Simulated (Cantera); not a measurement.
A Cantera script and what it prints.

```python
import numpy as np
import cantera as ct

gas_names = """
    C CH CH2 CH3 CH2OH CH3O CH4 CH3OH CN CO CO2 COOH C2 C2H CHCO,ketyl C2H2,acetylene C2H2,vinylidene
    CH2CO,ketene C2H3,vinyl CH3CN CH3CO,acetyl C2H4 C2H4O,ethylen CH3CHO,ethanal CH3COOH (HCOOH)2 C2H5
    C2H6 CH3OCH3 C2H5OH CCN CNC C2N2 C2O C3 C3H3,propargyl C3H4,allene C3H4,propyne C3H4,cyclo-
    C3H5,allyl C3H6,propylene C3H6,cyclo- C3H6O C3H7,n-propyl C3H7,i-propyl C3H8 C3H8O,1propanol
    C3H8O,2propanol C3O2 C4 C4H2 C4H4,1,3-cyclo- C4H6,butadiene C4H6,2-butyne C4H6,cyclo- C4H8,1-butene
    C4H8,cis2-buten C4H8,tr2-butene C4H8,isobutene C4H8,cyclo- (CH3COOH)2 C4H9,n-butyl C4H9,i-butyl
    C4H9,s-butyl C4H9,t-butyl C4H10,isobutane C4H10,n-butane C4N2 C5 C5H6,1,3cyclo- C5H8,cyclo-
    C5H10,1-pentene C5H10,cyclo- C5H11,pentyl C5H11,t-pentyl C5H12,n-pentane C5H12,i-pentane
    CH3C(CH3)2CH3 C6H2 C6H5,phenyl C6H5O,phenoxy C6H6 C6H5OH,phenol C6H10,cyclo- C6H12,1-hexene
    C6H12,cyclo- C6H13,n-hexyl C7H7,benzyl C7H8 C7H8O,cresol C7H14,1-heptene C7H15,n-heptyl
    C7H16,n-heptane C8H8,styrene C8H10,ethylbenz C8H16,1-octene C8H17,n-octyl C8H18,isooctane
    C8H18,n-octane C9H19,n-nonyl C10H8,naphthale C10H21,n-decyl C12H9,o-bipheny C12H10,bipheny H HCN HCO
    HCCN HNC HNCO HNO HNO2 HNO3 HO2 H2 HCHO,formaldehy HCOOH H2O H2O2 N NCO NH NH2 NH3 NH2OH NO NO2 NO3
    N2 N2H2 N2H4 N2O O OH O2 O3 Si SiC SiC2 SiC4H12 SiH SiH2 SiH3 SiH4 SiN SiO SiO2 Si2 Si2C Si2N Si3
""".split()
cond_names = """
    C(gr) C6H6(L) C7H8(L) C8H18(L),n-octa H2O(s) H2O(L) Si(cr) Si(L) SiC(b) SiO2(Lqz) SiO2(hqz) SiO2(L)
    Si2N2O(s) Si3N4(a)
""".split()


def load(file, names, dense=False):
    # The tables refer to 1 bar. Condensed volumes are neglected.
    table = {s.name: s for s in ct.Species.list_from_file(file)}
    out = []
    for n in names:
        d = dict(table[n].input_data)
        d["thermo"] = dict(d["thermo"], **{"reference-pressure": 1e5})
        if dense:
            d["equation-of-state"] = {"model": "constant-volume", "density": "1e6 g/cm^3"}
        out.append(ct.Species.from_dict(d))
    return out


gas = ct.Solution(thermo="ideal-gas", species=load("nasa_gas.yaml", gas_names))
cond = {s.name: ct.Solution(thermo="fixed-stoichiometry", species=[s], name=s.name)
        for s in load("nasa_condensed.yaml", cond_names, dense=True)}
atoms = {
    'SiC': {'Si': 1, 'C': 1},
    'O2': {'O': 2},
    'H2': {'H': 2},
    'N2O': {'N': 2, 'O': 1},
}
top_T = {'C(gr)': 4500, 'SiC(b)': 3050, 'Si2N2O(s)': 2100, 'Si3N4(a)': 2400}  # K; cautious upper limits of use, not melting points


def equilibrate(T, P, feed):
    n = {}
    for name, mol in feed.items():
        for a, k in atoms[name].items():
            n[a] = n.get(a, 0.0) + k * mol
    gas.TPX = T, P, n
    mass = sum(n.values()) * gas.mean_molecular_weight
    gas.equilibrate("TP")
    valid = [c for c in cond.values() if c.min_temp <= T <= top_T.get(c.name, c.max_temp)]
    mix = ct.Mixture([(gas, mass / gas.mean_molecular_weight)] + [(c, 0.0) for c in valid])
    mix.T, mix.P = T, P
    mix.equilibrate("TP", solver="vcs", rtol=1e-11, max_steps=5000)
    return mix


results = []
P = 2100  # Pa
for T in [1475, 1525, 1575, 1625, 1675, 1725, 1775, 1825, 1875, 1925, 1975, 2025, 2075]:
    for m in [0.17, 0.28, 0.39, 0.5, 0.61, 0.72, 0.83, 0.94, 1.1, 1.2, 1.3, 1.4, 1.5]:
        feed = {'SiC': 1, 'O2': 0.46, 'H2': 8.2, 'N2O': m}  # mol
        mix = equilibrate(T, P, feed)
        results.append((T, P, feed, dict(zip(mix.species_names, mix.species_moles))))

for T, P, feed, n in results:
    print(f"{T:7g} {feed['N2O']:10.4g}  " + (" + ".join(c for c in cond_names if n.get(c, 0) > 1e-12) or "gas only"))
```

Output:

```
   1475       0.17  SiC(b) + SiO2(hqz) + Si2N2O(s)
   1475       0.28  SiC(b) + SiO2(hqz) + Si2N2O(s)
   1475       0.39  SiC(b) + SiO2(hqz) + Si2N2O(s)
   1475        0.5  SiC(b) + Si2N2O(s)
   1475       0.61  SiO2(hqz) + Si2N2O(s)
   1475       0.72  SiO2(hqz) + Si2N2O(s)
   1475       0.83  SiO2(hqz) + Si2N2O(s)
   1475       0.94  SiO2(hqz) + Si2N2O(s)
   1475        1.1  SiO2(hqz) + Si2N2O(s)
   1475        1.2  SiO2(hqz) + Si2N2O(s)
   1475        1.3  SiO2(hqz) + Si2N2O(s)
   1475        1.4  SiO2(hqz) + Si2N2O(s)
   1475        1.5  SiO2(hqz) + Si2N2O(s)
   1525       0.17  SiC(b) + SiO2(hqz) + Si2N2O(s)
   1525       0.28  SiC(b) + SiO2(hqz) + Si2N2O(s)
   1525       0.39  SiC(b) + Si2N2O(s)
   1525        0.5  SiC(b) + Si2N2O(s)
   1525       0.61  SiO2(hqz) + Si2N2O(s)
   1525       0.72  SiO2(hqz) + Si2N2O(s)
   1525       0.83  SiO2(hqz) + Si2N2O(s)
   1525       0.94  SiO2(hqz) + Si2N2O(s)
   1525        1.1  SiO2(hqz) + Si2N2O(s)
   1525        1.2  SiO2(hqz) + Si2N2O(s)
   1525        1.3  SiO2(hqz) + Si2N2O(s)
   1525        1.4  SiO2(hqz) + Si2N2O(s)
   1525        1.5  SiO2(hqz) + Si2N2O(s)
   1575       0.17  SiC(b) + SiO2(hqz) + Si2N2O(s)
   1575       0.28  SiC(b) + Si2N2O(s)
   1575       0.39  SiC(b) + Si2N2O(s)
   1575        0.5  SiC(b) + Si2N2O(s)
   1575       0.61  Si2N2O(s)
   1575       0.72  SiO2(hqz) + Si2N2O(s)
   1575       0.83  SiO2(hqz) + Si2N2O(s)
   1575       0.94  SiO2(hqz) + Si2N2O(s)
   1575        1.1  SiO2(hqz) + Si2N2O(s)
   1575        1.2  SiO2(hqz) + Si2N2O(s)
   1575        1.3  SiO2(hqz) + Si2N2O(s)
   1575        1.4  SiO2(hqz) + Si2N2O(s)
   1575        1.5  SiO2(hqz) + Si2N2O(s)
   1625       0.17  SiC(b) + Si2N2O(s)
   1625       0.28  SiC(b) + Si2N2O(s)
   1625       0.39  SiC(b) + Si2N2O(s)
   1625        0.5  SiC(b) + Si2N2O(s)
   1625       0.61  SiC(b) + Si2N2O(s)
   1625       0.72  SiO2(hqz) + Si2N2O(s)
   1625       0.83  SiO2(hqz) + Si2N2O(s)
   1625       0.94  SiO2(hqz) + Si2N2O(s)
   1625        1.1  SiO2(hqz) + Si2N2O(s)
   1625        1.2  SiO2(hqz) + Si2N2O(s)
   1625        1.3  SiO2(hqz) + Si2N2O(s)
   1625        1.4  SiO2(hqz) + Si2N2O(s)
   1625        1.5  SiO2(hqz) + Si2N2O(s)
   1675       0.17  SiC(b) + Si2N2O(s)
   1675       0.28  SiC(b) + Si2N2O(s)
   1675       0.39  SiC(b) + Si2N2O(s)
   1675        0.5  SiC(b) + Si2N2O(s)
   1675       0.61  SiC(b) + Si2N2O(s)
   1675       0.72  Si2N2O(s)
   1675       0.83  Si2N2O(s)
   1675       0.94  SiO2(hqz) + Si2N2O(s)
   1675        1.1  SiO2(hqz) + Si2N2O(s)
   1675        1.2  SiO2(hqz) + Si2N2O(s)
   1675        1.3  SiO2(hqz) + Si2N2O(s)
   1675        1.4  SiO2(hqz) + Si2N2O(s)
   1675        1.5  SiO2(hqz) + Si2N2O(s)
   1725       0.17  SiC(b)
   1725       0.28  SiC(b)
   1725       0.39  SiC(b) + Si2N2O(s)
   1725        0.5  SiC(b) + Si2N2O(s)
   1725       0.61  SiC(b) + Si2N2O(s)
   1725       0.72  SiC(b) + Si2N2O(s)
   1725       0.83  SiC(b) + Si2N2O(s)
   1725       0.94  Si2N2O(s)
   1725        1.1  SiO2(L)
   1725        1.2  SiO2(L)
   1725        1.3  SiO2(L)
   1725        1.4  SiO2(L)
   1725        1.5  SiO2(L)
   1775       0.17  SiC(b)
   1775       0.28  SiC(b)
   1775       0.39  SiC(b)
   1775        0.5  SiC(b)
   1775       0.61  SiC(b)
   1775       0.72  SiC(b)
   1775       0.83  SiC(b)
   1775       0.94  SiC(b)
   1775        1.1  SiO2(L)
   1775        1.2  SiO2(L)
   1775        1.3  SiO2(L)
   1775        1.4  SiO2(L)
   1775        1.5  SiO2(L)
   1825       0.17  SiC(b)
   1825       0.28  SiC(b)
   1825       0.39  SiC(b)
   1825        0.5  SiC(b)
   1825       0.61  SiC(b)
   1825       0.72  SiC(b)
   1825       0.83  SiC(b)
   1825       0.94  SiC(b)
   1825        1.1  SiO2(L)
   1825        1.2  SiO2(L)
   1825        1.3  SiO2(L)
   1825        1.4  SiO2(L)
   1825        1.5  SiO2(L)
   1875       0.17  SiC(b)
   1875       0.28  SiC(b)
   1875       0.39  SiC(b)
   1875        0.5  SiC(b)
   1875       0.61  SiC(b)
   1875       0.72  SiC(b)
   1875       0.83  SiC(b)
   1875       0.94  SiC(b)
   1875        1.1  gas only
   1875        1.2  SiO2(L)
   1875        1.3  SiO2(L)
   1875        1.4  SiO2(L)
   1875        1.5  SiO2(L)
   1925       0.17  SiC(b)
   1925       0.28  SiC(b)
   1925       0.39  SiC(b)
   1925        0.5  SiC(b)
   1925       0.61  SiC(b)
   1925       0.72  SiC(b)
   1925       0.83  SiC(b)
   1925       0.94  SiC(b)
   1925        1.1  gas only
   1925        1.2  SiO2(L)
   1925        1.3  SiO2(L)
   1925        1.4  SiO2(L)
   1925        1.5  SiO2(L)
   1975       0.17  SiC(b)
   1975       0.28  SiC(b)
   1975       0.39  SiC(b)
   1975        0.5  SiC(b)
   1975       0.61  SiC(b)
   1975       0.72  SiC(b)
   1975       0.83  SiC(b)
   1975       0.94  SiC(b)
   1975        1.1  gas only
   1975        1.2  gas only
   1975        1.3  SiO2(L)
   1975        1.4  SiO2(L)
   1975        1.5  SiO2(L)
   2025       0.17  SiC(b)
   2025       0.28  SiC(b)
   2025       0.39  SiC(b)
   2025        0.5  SiC(b)
   2025       0.61  SiC(b)
   2025       0.72  SiC(b)
   2025       0.83  SiC(b)
   2025       0.94  SiC(b)
   2025        1.1  gas only
   2025        1.2  gas only
   2025        1.3  gas only
   2025        1.4  gas only
   2025        1.5  gas only
   2075       0.17  SiC(b)
   2075       0.28  SiC(b)
   2075       0.39  SiC(b)
   2075        0.5  SiC(b)
   2075       0.61  SiC(b)
   2075       0.72  SiC(b)
   2075       0.83  SiC(b)
   2075       0.94  SiC(b)
   2075        1.1  gas only
   2075        1.2  gas only
   2075        1.3  gas only
   2075        1.4  gas only
   2075        1.5  gas only
```

Equilibrium computed with Cantera from the NASA thermochemical tables; the gas is ideal and each condensed phase is pure. Mutual solubility and eutectic melting of coexisting phases are not modelled. The tables hold silica as quartz up to 1696 K and as liquid above; real silica turns to tridymite and cristobalite and melts near 1996 K.
